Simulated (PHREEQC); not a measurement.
0.023 g of hydrous ferric oxide (600 m²/g; 0.2 weak and 0.005 strong sites per Fe, Dzombak-Morel constants, diffuse double layer) in 1 kg of water with 0.001 mol/kgw of an inert sodium salt and 2e-06 mol/kgw NaAsO2, at 25 °C; the pH is set by adding NaOH or the inert anion's acid. No oxygen is let in. The system is closed to CO2. No solid was allowed to form.

The numbers come from PHREEQC with the ion-association model, wateq4f.dat.

```json
[
 {"pH": "4", "As sorbed (%)": "88.9", "surface charge σ (C/m²)": "0.116", "surface potential ψ (mV)": "210"},
 {"pH": "4.5", "As sorbed (%)": "90.0", "surface charge σ (C/m²)": "0.077", "surface potential ψ (mV)": "191"},
 {"pH": "5", "As sorbed (%)": "90.4", "surface charge σ (C/m²)": "0.050", "surface potential ψ (mV)": "169"},
 {"pH": "6", "As sorbed (%)": "90.7", "surface charge σ (C/m²)": "0.019", "surface potential ψ (mV)": "119"},
 {"pH": "6.5", "As sorbed (%)": "90.7", "surface charge σ (C/m²)": "0.011", "surface potential ψ (mV)": "92"},
 {"pH": "7", "As sorbed (%)": "90.7", "surface charge σ (C/m²)": "0.006", "surface potential ψ (mV)": "64"},
 {"pH": "7.5", "As sorbed (%)": "90.6", "surface charge σ (C/m²)": "0.003", "surface potential ψ (mV)": "35"},
 {"pH": "8", "As sorbed (%)": "90.2", "surface charge σ (C/m²)": "0.000", "surface potential ψ (mV)": "6"},
 {"pH": "9", "As sorbed (%)": "85.0", "surface charge σ (C/m²)": "-0.004", "surface potential ψ (mV)": "-51"},
 {"pH": "9.5", "As sorbed (%)": "74.9", "surface charge σ (C/m²)": "-0.008", "surface potential ψ (mV)": "-80"},
 {"pH": "10", "As sorbed (%)": "54.4", "surface charge σ (C/m²)": "-0.015", "surface potential ψ (mV)": "-107"}
]
```
